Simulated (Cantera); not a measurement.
Standard-state values (1 bar) from the NASA 1993 polynomials, evaluated with Cantera. Values are per mole of reaction as written; species without (g) are pure solids or liquids, kept so even where they would boil at 1 bar.

2 CrO₃(g) + N₂(g) = 2 CrN + 2 O₃(g), with ΔH° = 634.8 kJ and ΔS° = -171.3 J/K at 300 K.

Task: How far is the shortcut ΔG° ≈ ΔH°(300 K) − T·ΔS°(300 K) from the full temperature-dependent value at 623, 723, 823, 923, 1023, 1123, 1223, 1323, 1423, 1523 K?

Result: 
| T (K) | shortcut (kJ) | full (kJ) | difference (kJ) | difference in log10 K |
|---|---|---|---|---|
| 623 | 741.6 | 737.4 | 4.2 | -0.35 |
| 723 | 758.7 | 752.2 | 6.5 | -0.47 |
| 823 | 775.8 | 766.6 | 9.2 | -0.59 |
| 923 | 793.0 | 780.7 | 12.3 | -0.69 |
| 1023 | 810.1 | 794.5 | 15.6 | -0.80 |
| 1123 | 827.2 | 808.0 | 19.2 | -0.89 |
| 1223 | 844.4 | 821.3 | 23.1 | -0.98 |
| 1323 | 861.5 | 834.4 | 27.1 | -1.07 |
| 1423 | 878.6 | 847.2 | 31.4 | -1.15 |
| 1523 | 895.8 | 859.9 | 35.9 | -1.23 |
The shortcut ignores the heat-capacity change of the reaction.
